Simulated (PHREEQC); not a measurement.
PHREEQC input (ion-association model, phreeqc.dat):

```
SOLUTION 1
  temp 25
  units mmol/kgw
  pH 7 charge
  N(5) 9.36
  Cu(2) 4.4
  Cl 0.33
  K 0.33
END
```

Output (species under 1e-12 mol/kgw left out):

```
Initial solution 1.

-----------------------------Solution composition------------------------------

	Elements           Molality       Moles

	Cl                3.300e-04   3.300e-04
	Cu(2)             4.400e-03   4.400e-03
	K                 3.300e-04   3.300e-04
	N(5)              9.360e-03   9.360e-03

----------------------------Description of solution----------------------------

                                       pH  =   3.297      Charge balance
                                       pe  =   4.000
    Specific Conductance (µS/cm,  25°C)  = 1251
                        Density (g/cm³)  =   0.99776
                               Volume (L)  =   1.00314
                        Activity of water  =   1.000
                 Ionic strength (mol/kgw)  =   1.409e-02
                       Mass of water (kg)  =   1.000e+00
                 Total alkalinity (eq/kg)  =  -5.600e-04
                       Temperature (°C)  =  25.00
                  Electrical balance (eq)  =   1.475e-12
 Percent error, 100*(Cat-|An|)/(Cat+|An|)  =   0.00
                               Iterations  =   7
                                  Total H  = 1.110130e+02
                                  Total O  = 5.553430e+01

----------------------------Distribution of species----------------------------

                                               Log       Log       Log    mole V
   Species          Molality    Activity  Molality  Activity     Gamma  cm³/mol

   H+              5.601e-04   5.052e-04    -3.252    -3.297    -0.045      0.00
   OH-             2.264e-11   2.003e-11   -10.645   -10.698    -0.053     -4.01
   H2O             5.551e+01   9.997e-01     1.744    -0.000     0.000     18.07
Cl            3.300e-04
   Cl-             3.275e-04   2.900e-04    -3.485    -3.538    -0.053     18.16
   CuCl+           2.465e-06   2.185e-06    -5.608    -5.661    -0.052      0.72
   CuCl2           3.392e-10   3.403e-10    -9.469    -9.468     0.001     31.02
Cu(2)         4.400e-03
   Cu+2            4.397e-03   2.799e-03    -2.357    -2.553    -0.196    -26.35
   CuCl+           2.465e-06   2.185e-06    -5.608    -5.661    -0.052      0.72
   CuOH+           6.249e-08   5.539e-08    -7.204    -7.257    -0.052     (0)
   Cu2(OH)2+2      2.166e-09   1.343e-09    -8.664    -8.872    -0.208     (0)
   CuCl2           3.392e-10   3.403e-10    -9.469    -9.468     0.001     31.02
   Cu(OH)2         2.283e-10   2.290e-10    -9.642    -9.640     0.001     (0)
K             3.300e-04
   K+              3.300e-04   2.921e-04    -3.481    -3.535    -0.053      9.08
N(5)          9.360e-03
   NO3-            9.360e-03   8.262e-03    -2.029    -2.083    -0.054     29.57

------------------------------Saturation indices-------------------------------

  Phase               SI** log IAP   log K(298 K,   1 atm)

  H2(g)           -14.64    -17.74   -3.10  H2
  H2O(g)           -1.50     -0.00    1.50  H2O
  O2(g)           -54.00    -56.89   -2.89  O2
  Sylvite          -7.97     -7.07    0.90  KCl

**For a gas, SI = log10(fugacity). Fugacity = pressure * phi / 1 atm.
  For ideal gases, phi = 1.
```

No solid was allowed to form. Rows of some solids may be left out of the saturation table. The pe isn't typed and stays at its default of 4, so the indices of metals, sulfur and redox gases mean little.
